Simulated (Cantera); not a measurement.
Predominance diagram of Li at 802 °C against the partial pressures of O2 and Cl2 (log10, bar). Source: NASA polynomial tables (part measured, part estimated), evaluated in Cantera. Candidates: Li(l), LiCl(l), Li2O(s). Only these pure phases compete in this equilibrium. Not in the tables: the peroxide.

Which phase is stable at these pairs, and which metal-bearing vapour leads over it? (-1.9, -7.7); (-5.6, -6.2); (-8.5, -17); (-10.4, -1.5); (-14.1, -17); (-15.1, -17); (-4.7, -1.5)


| log p(O2) | log p(Cl2) | phase | chief vapour | log p (bar) |
|---|---|---|---|---|
| -1.9 | -7.7 | LiCl(l) | Li2Cl2 | -3.0 |
| -5.6 | -6.2 | LiCl(l) | Li2Cl2 | -3.0 |
| -8.5 | -17 | Li2O(s) | LiCl | -4.7 |
| -10.4 | -1.5 | LiCl(l) | Li2Cl2 | -3.0 |
| -14.1 | -17 | Li2O(s) | LiCl | -3.3 |
| -15.1 | -17 | LiCl(l) | Li2Cl2 | -3.0 |
| -4.7 | -1.5 | LiCl(l) | Li2Cl2 | -3.0 |
